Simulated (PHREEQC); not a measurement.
PHREEQC input (ion-association model, phreeqc.dat):

```
SOLUTION 1
  temp 35
  units mmol/kgw
  pH 7 charge
  N(-3) 11
  Si 0.027
  P 0.035
  K 0.035
END
```

Output:

```
Initial solution 1.

-----------------------------Solution composition------------------------------

	Elements           Molality       Moles

	K                 3.500e-05   3.500e-05
	N(-3)             1.100e-02   1.100e-02
	P                 3.500e-05   3.500e-05
	Si                2.700e-05   2.700e-05

----------------------------Description of solution----------------------------

                                       pH  =  10.297      Charge balance
                                       pe  =   4.000
    Specific Conductance (µS/cm,  35°C)  = 153
                        Density (g/cm³)  =   0.99396
                               Volume (L)  =   1.00628
                        Activity of water  =   1.000
                 Ionic strength (mol/kgw)  =   5.543e-04
                       Mass of water (kg)  =   1.000e+00
                 Total alkalinity (eq/kg)  =   1.100e-02
                       Temperature (°C)  =  35.00
                  Electrical balance (eq)  =   2.210e-13
 Percent error, 100*(Cat-|An|)/(Cat+|An|)  =   0.00
                               Iterations  =   8
                                  Total H  = 1.110465e+02
                                  Total O  = 5.550689e+01

----------------------------Distribution of species----------------------------

                                               Log       Log       Log    mole V
   Species          Molality    Activity  Molality  Activity     Gamma  cm³/mol

   OH-             4.262e-04   4.147e-04    -3.370    -3.382    -0.012     -3.85
   H+              5.176e-11   5.042e-11   -10.286   -10.297    -0.011      0.00
   H2O             5.551e+01   9.998e-01     1.744    -0.000     0.000     18.12
H(0)          3.268e-32
   H2              1.634e-32   1.634e-32   -31.787   -31.787     0.000     28.60
K             3.500e-05
   K+              3.500e-05   3.405e-05    -4.456    -4.468    -0.012      9.28
   KHPO4-          2.114e-09   2.058e-09    -8.675    -8.687    -0.012     37.45
N(-3)         1.100e-02
   NH3             1.052e-02   1.052e-02    -1.978    -1.978     0.000     24.72
   NH4+            4.834e-04   4.703e-04    -3.316    -3.328    -0.012     18.17
O(0)          4.136e-26
   O2              2.068e-26   2.068e-26   -25.684   -25.684     0.000     31.10
P             3.500e-05
   HPO4-2          3.454e-05   3.100e-05    -4.462    -4.509    -0.047      6.27
   PO4-3           4.299e-07   3.363e-07    -6.367    -6.473    -0.107    -24.30
   H2PO4-          2.449e-08   2.384e-08    -7.611    -7.623    -0.012     32.95
   KHPO4-          2.114e-09   2.058e-09    -8.675    -8.687    -0.012     37.45
   H3PO4           1.986e-16   1.986e-16   -15.702   -15.702     0.000     47.88
Si            2.700e-05
   H3SiO4-         2.173e-05   2.114e-05    -4.663    -4.675    -0.012     28.12
   H4SiO4          5.216e-06   5.216e-06    -5.283    -5.283     0.000     51.34
   H2SiO4-2        5.869e-08   5.268e-08    -7.231    -7.278    -0.047     (0)

------------------------------Saturation indices-------------------------------

  Phase               SI** log IAP   log K(308 K,   1 atm)

  Chalcedony       -1.84     -5.28   -3.44  SiO2
  H2(g)           -28.67    -31.79   -3.12  H2
  H2O(g)           -1.26     -0.00    1.26  H2O
  NH3(g)           -3.57     -1.98    1.60  NH3
  O2(g)           -22.73    -25.68   -2.96  O2
  Quartz           -1.44     -5.28   -3.84  SiO2
  SiO2(a)          -2.65     -5.28   -2.63  SiO2

**For a gas, SI = log10(fugacity). Fugacity = pressure * phi / 1 atm.
  For ideal gases, phi = 1.
```

Precipitation was switched off in this run. Rows of some solids may be left out of the saturation table. The pe isn't typed and stays at its default of 4, so the indices of metals, sulfur and redox gases mean little. The printed conductance leaves out ions that have no diffusion coefficient in the database. Solids whose constants lack an enthalpy keep their 25 °C log K in the table.
